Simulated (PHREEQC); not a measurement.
PHREEQC input (ion-association model, phreeqc.dat):

```
SOLUTION 1
  temp 12
  units mmol/kgw
  pH 7 charge
  S(6) 4.95
  Mn(2) 4.95
END
```

Output (species under 1e-12 mol/kgw left out):

```
Initial solution 1.

-----------------------------Solution composition------------------------------

	Elements           Molality       Moles

	Mn(2)             4.950e-03   4.950e-03
	S(6)              4.950e-03   4.950e-03

----------------------------Description of solution----------------------------

                                       pH  =   6.834      Charge balance
                                       pe  =   4.000
    Specific Conductance (µS/cm,  12°C)  = 654
                        Density (g/cm³)  =   1.00025
                               Volume (L)  =   1.00050
                        Activity of water  =   1.000
                 Ionic strength (mol/kgw)  =   1.631e-02
                       Mass of water (kg)  =   1.000e+00
                 Total alkalinity (eq/kg)  =   1.955e-17
                       Temperature (°C)  =  12.00
                  Electrical balance (eq)  =  -3.243e-13
 Percent error, 100*(Cat-|An|)/(Cat+|An|)  =  -0.00
                               Iterations  =   4
                                  Total H  = 1.110124e+02
                                  Total O  = 5.552602e+01

----------------------------Distribution of species----------------------------

                                               Log       Log       Log    mole V
   Species          Molality    Activity  Molality  Activity     Gamma  cm³/mol

   H+              1.630e-07   1.465e-07    -6.788    -6.834    -0.046      0.00
   OH-             2.721e-08   2.394e-08    -7.565    -7.621    -0.056     -4.75
   H2O             5.551e+01   9.998e-01     1.744    -0.000     0.000     18.03
Mn(2)         4.950e-03
   Mn+2            4.077e-03   2.549e-03    -2.390    -2.594    -0.204    -19.92
   MnSO4           8.724e-04   8.757e-04    -3.059    -3.058     0.002     29.59
   MnOH+           1.667e-07   1.476e-07    -6.778    -6.831    -0.053     (0)
S(6)          4.950e-03
   SO4-2           4.078e-03   2.504e-03    -2.390    -2.601    -0.212     12.55
   MnSO4           8.724e-04   8.757e-04    -3.059    -3.058     0.002     29.59
   HSO4-           3.091e-08   2.729e-08    -7.510    -7.564    -0.054     39.21

------------------------------Saturation indices-------------------------------

  Phase               SI** log IAP   log K(285 K,   1 atm)

  H2(g)           -21.70    -24.76   -3.06  H2
  H2O(g)           -1.85     -0.00    1.85  H2O
  Hausmannite      -9.50     54.89   64.39  Mn3O4
  Manganite        -3.43     21.91   25.34  MnOOH
  O2(g)           -44.46    -47.25   -2.78  O2
  Pyrochroite      -4.13     11.07   15.20  Mn(OH)2
  Pyrolusite      -10.81     32.74   43.56  MnO2:H2O

**For a gas, SI = log10(fugacity). Fugacity = pressure * phi / 1 atm.
  For ideal gases, phi = 1.
```

This is a speciation only: nothing precipitates in the calculation. At this temperature some constants are extrapolated from 25 °C, and those without enthalpy data are left unchanged. Rows of some solids may be left out of the saturation table. The pe isn't typed and stays at its default of 4, so the indices of metals, sulfur and redox gases mean little. Solids whose constants lack an enthalpy keep their 25 °C log K in the table.
